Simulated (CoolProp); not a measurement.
The numbers come from the reference Helmholtz-energy equation of state, Akasaka 2012 in CoolProp.

Question: For CF3OCH3 (HFE-143m), give the phase and the speed of sound (m/s), Joule-Thomson coefficient (K/MPa), expansivity (1/kK), fugacity coefficient at 397.5 K and 64 bar.

Answer: 
- 397.5 K and 64 bar: supercritical; speed of sound 169, Joule-Thomson coefficient 3.33, expansivity 15.9, fugacity coefficient 0.509
